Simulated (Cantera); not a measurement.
Cantera with NASA thermochemical tables; ideal gases at 1 bar, condensed phases pure. Values are per mole of reaction as written; species without (g) are pure solids or liquids, kept so even where they would boil at 1 bar.

Question: Between 1773 and 2573 K, where is each reaction favourable under standard conditions?
- O3(g) + 4 TiO(g) → Ti4O7
- 3 TiO(g) → 3 Ti + O3(g)

Answer: 
- O3(g) + 4 TiO(g) → Ti4O7: ΔG° is -2157 kJ at 1773 K and -1580 kJ at 2573 K; it stays negative (K > 1). ΔH° is -3310 kJ and ΔS° -672 J/K at 2573 K.
- 3 TiO(g) → 3 Ti + O3(g): ΔG° is 580 kJ at 1773 K and 794 kJ at 2573 K; it stays positive (K < 1). ΔH° is 161 kJ and ΔS° -246 J/K at 2573 K.
